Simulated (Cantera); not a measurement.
What does this Cantera script print?

```python
import numpy as np
import cantera as ct

gas_names = """
    NF3 H2 HF BF3 NH3 N2
""".split()
cond_names = """
    B(b) B(L) BN(s)
""".split()


# ... load() reads the species with a 1 bar reference pressure and builds the phases ...
species = {s.name: s for s in load("nasa_gas.yaml", gas_names) + load("nasa_condensed.yaml", cond_names)}
# Each term lists the table entries of one substance; the one whose range holds T is used.
reactions = {
    '2 B + 2 NF3(g) + 3 H2(g) = 6 HF(g) + 2 BN':
        [(-2, ['B(b)', 'B(L)']), (-2, ['NF3']), (-3, ['H2']), (6, ['HF']), (2, ['BN(s)'])],
    '2 BF3(g) + 2 NH3(g) = N2(g) + 6 HF(g) + 2 B':
        [(-2, ['BF3']), (-2, ['NH3']), (1, ['N2']), (6, ['HF']), (2, ['B(b)', 'B(L)'])],
}


def pick(names, T):
    return next(species[n] for n in names if species[n].thermo.min_temp <= T <= species[n].thermo.max_temp)


results = []
for label, terms in reactions.items():
    print(label)
    print("     T/K   dH/kJ  dS/(J/K)   dG/kJ   log10 K")
    for T in [1350, 1400, 1450, 1500, 1550, 1600]:
        used = [(nu, pick(names, T)) for nu, names in terms]
        dH = sum(nu * s.thermo.h(T) for nu, s in used) / 1e6
        dS = sum(nu * s.thermo.s(T) for nu, s in used) / 1e3
        dG = dH - T * dS / 1e3
        logK = -dG * 1e6 / (ct.gas_constant * T * np.log(10))
        results.append((label, T, dH, dS, dG, logK, [s.name for _, s in used]))
        print(f"{T:8g} {dH:8.1f} {dS:8.1f} {dG:8.1f} {logK:8.2f}")
```

Output:

```
2 B + 2 NF3(g) + 3 H2(g) = 6 HF(g) + 2 BN
     T/K   dH/kJ  dS/(J/K)   dG/kJ   log10 K
    1350  -1902.6    109.8  -2050.8    79.35
    1400  -1904.1    108.7  -2056.3    76.72
    1450  -1905.6    107.7  -2061.7    74.27
    1500  -1907.0    106.7  -2067.1    71.98
    1550  -1908.5    105.7  -2072.4    69.84
    1600  -1910.0    104.8  -2077.6    67.83
2 BF3(g) + 2 NH3(g) = N2(g) + 6 HF(g) + 2 B
     T/K   dH/kJ  dS/(J/K)   dG/kJ   log10 K
    1350    741.7    383.7    223.8    -8.66
    1400    741.4    383.5    204.6    -7.63
    1450    741.1    383.2    185.4    -6.68
    1500    740.8    383.0    166.3    -5.79
    1550    740.4    382.8    147.1    -4.96
    1600    740.0    382.5    128.0    -4.18
```

Source: NASA polynomial tables (part measured, part estimated), evaluated in Cantera. Condensed species are held in their standard states even where they would react or evaporate.
